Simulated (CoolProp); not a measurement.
The fluid at 298.15 K and 1.25 MPa flows at 4.4 m/s in a round tube of 25 mm bore and 15 µm roughness, fully developed (64/Re and Nu = 3.66 if laminar; Colebrook and Gnielinski if turbulent). The same conditions are run with several fluids, on thermodynamics alone (safety and materials aside).

Values from CoolProp's reference Helmholtz-energy equation of state of each fluid (sulfur hexafluoride: Guder 2009; methane: Setzmann 1991; dry air: Lemmon 2000; CHF3 (R23): Penoncello 2003; C2F6 (R116): Lemmon 2006). Blends and air are pseudo-pure fits.

Q: Rank sulfur hexafluoride, methane, dry air, CHF3 (R23), C2F6 (R116) by Reynolds number, highest first.

A: C2F6 (R116) (621000), sulfur hexafluoride (614000), CHF3 (R23) (286000), dry air (86600), methane (80100)

```tsv
fluid	Darcy friction factor	pressure drop (Pa/m)	heat-transfer coefficient (W/(m² K))	mass flow (kg/h)
sulfur hexafluoride	0.0181	614	699	680
methane	0.0213	68.3	249	64.3
dry air	0.0211	120	198	114
CHF3 (R23)	0.0188	286	370	305
C2F6 (R116)	0.0181	570	756	632
```

Transport values come from each fluid's own correlations; those of C2F6 (R116) are estimates that may be off by 10 % or more.
